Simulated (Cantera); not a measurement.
A Cantera script and what it prints.

```python
import numpy as np
import cantera as ct

gas_names = """
    S2 F2
""".split()
cond_names = """
    Pb(L) PbF2(b) PbS(s)
""".split()


# ... load() reads the species with a 1 bar reference pressure and builds the phases ...
species = {s.name: s for s in load("nasa_gas.yaml", gas_names) + load("nasa_condensed.yaml", cond_names)}
T = 925
g = {n: (s.thermo.h(T) - T * s.thermo.s(T)) / (ct.gas_constant * T * np.log(10)) for n, s in species.items()}
valid = cond_names  # the entries whose range holds T


def stable(la, lb):
    # potentials (over RT ln 10) of the two non-metals from log10 p(S2) and log10 p(F2) in bar
    mu = {}
    mu["S"] = (g["S2"] + la) / 2
    mu["F"] = (g["F2"] + lb) / 2
    cost = {}
    for n in valid:
        c = species[n].composition
        cost[n] = (g[n] - sum(c.get(e, 0) * m for e, m in mu.items())) / c["Pb"]
    return min(cost, key=cost.get)


results = []
for lb in [1, -2.2, -5.4, -8.6, -11.8, -15, -18.2, -21.4, -24.6, -27.8, -31]:
    row = [stable(la, lb) for la in [-19, -17.9, -16.8, -15.6, -14.5, -13.4, -12.3, -11.2, -10.1, -8.9, -7.8, -6.7, -5.6, -4.5, -3.4, -2.2, -1.1, 0]]
    results.append(row)
    print(f"{lb:6.1f}  " + " ".join(f"{valid.index(n):x}" for n in row))
print("key: " + ", ".join(f"{i:x} {n}" for i, n in enumerate(valid)))
```

Result:

```
   1.0  1 1 1 1 1 1 1 1 1 1 1 1 1 1 1 1 1 1
  -2.2  1 1 1 1 1 1 1 1 1 1 1 1 1 1 1 1 1 1
  -5.4  1 1 1 1 1 1 1 1 1 1 1 1 1 1 1 1 1 1
  -8.6  1 1 1 1 1 1 1 1 1 1 1 1 1 1 1 1 1 1
 -11.8  1 1 1 1 1 1 1 1 1 1 1 1 1 1 1 1 1 1
 -15.0  1 1 1 1 1 1 1 1 1 1 1 1 1 1 1 1 1 1
 -18.2  1 1 1 1 1 1 1 1 1 1 1 1 1 1 1 1 1 1
 -21.4  1 1 1 1 1 1 1 1 1 1 1 1 1 1 1 1 1 1
 -24.6  1 1 1 1 1 1 1 1 1 1 1 1 1 1 1 1 1 1
 -27.8  1 1 1 1 1 1 1 1 1 1 1 1 1 1 2 2 2 2
 -31.0  0 0 0 0 0 0 0 0 0 2 2 2 2 2 2 2 2 2
key: 0 Pb(L), 1 PbF2(b), 2 PbS(s)
```

Standard-state values (1 bar) from the NASA 1993 polynomials, evaluated with Cantera. Part of the grid cannot be reached: there another gas would pass 10 bar, or a non-metal would condense.
